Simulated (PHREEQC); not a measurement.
PHREEQC input (ion-association model with the Davies equation for every ion, phreeqc.dat):

```
SOLUTION 1
  temp 10
  units mol/kgw
  pH 7 charge
  Br 0.73
  Na 0.791
  Cl 0.061
END
```

Output (species under 1e-10 mol/kgw left out):

```
Initial solution 1.

-----------------------------Solution composition------------------------------

	Elements           Molality       Moles

	Br                7.300e-01   7.300e-01
	Cl                6.100e-02   6.100e-02
	Na                7.910e-01   7.910e-01

----------------------------Description of solution----------------------------

                                       pH  =   7.272      Charge balance
                                       pe  =   4.000
    Specific Conductance (µS/cm,  10°C)  = 45094
                        Density (g/cm³)  =   1.05951
                               Volume (L)  =   1.01809
                        Activity of water  =   0.973
                 Ionic strength (mol/kgw)  =   7.910e-01
                       Mass of water (kg)  =   1.000e+00
                 Total alkalinity (eq/kg)  =   1.093e-16
                       Temperature (°C)  =  10.00
                  Electrical balance (eq)  =   1.039e-16
 Percent error, 100*(Cat-|An|)/(Cat+|An|)  =   0.00
                               Iterations  =   4
                                  Total H  = 1.110124e+02
                                  Total O  = 5.550622e+01

----------------------------Distribution of species----------------------------

                                               Log       Log       Log    mole V
   Species          Molality    Activity  Molality  Activity     Gamma  cm³/mol

   OH-             6.992e-08   5.350e-08    -7.155    -7.272    -0.116     -3.45
   H+              6.992e-08   5.350e-08    -7.155    -7.272    -0.116      0.00
   H2O             5.551e+01   9.731e-01     1.744    -0.012     0.000     18.02
Br            7.300e-01
   Br-             7.300e-01   5.586e-01    -0.137    -0.253    -0.116     24.24
Cl            6.100e-02
   Cl-             6.100e-02   4.668e-02    -1.215    -1.331    -0.116     18.10
Na            7.910e-01
   Na+             7.910e-01   6.053e-01    -0.102    -0.218    -0.116     -1.27

------------------------------Saturation indices-------------------------------

  Phase               SI** log IAP   log K(283 K,   1 atm)

  H2(g)           -22.57    -25.62   -3.05  H2
  H2O(g)           -1.92     -0.01    1.91  H2O
  Halite           -3.11     -1.55    1.56  NaCl
  O2(g)           -43.49    -46.25   -2.77  O2

**For a gas, SI = log10(fugacity). Fugacity = pressure * phi / 1 atm.
  For ideal gases, phi = 1.
```

This is a speciation only: nothing precipitates in the calculation. The ionic strength is past about 0.7 mol/kgw, beyond the range of this activity model, so the values are rough. Species that the database lacks are ignored. Constants without temperature data keep their 25 °C values here. Rows of some solids may be left out of the saturation table. The pe isn't typed and stays at its default of 4, so the indices of metals, sulfur and redox gases mean little. Solids whose constants lack an enthalpy keep their 25 °C log K in the table.
